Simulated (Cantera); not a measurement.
Cantera with NASA thermochemical tables; ideal gases at 1 bar, condensed phases pure. Values are per mole of reaction as written; species without (g) are pure solids or liquids, kept so even where they would boil at 1 bar.

### Question
Between 523 and 1123 K, where is each reaction favourable under standard conditions?
- 3 F2(g) + 6 B + 2 O3(g) = 2 B3O3F3(g)
- 2 B3O3F3(g) + O3(g) = 3 B2O3(g) + 3 F2(g)

### Answer
- 3 F2(g) + 6 B + 2 O3(g) = 2 B3O3F3(g): ΔG° is -4785 kJ at 523 K and -4520 kJ at 1123 K; it stays negative (K > 1). ΔH° is -5016 kJ and ΔS° -442 J/K at 1123 K.
- 2 B3O3F3(g) + O3(g) = 3 B2O3(g) + 3 F2(g): ΔG° is 1799 kJ at 523 K and 1481 kJ at 1123 K; it stays positive (K < 1). ΔH° is 2066 kJ and ΔS° 521 J/K at 1123 K.
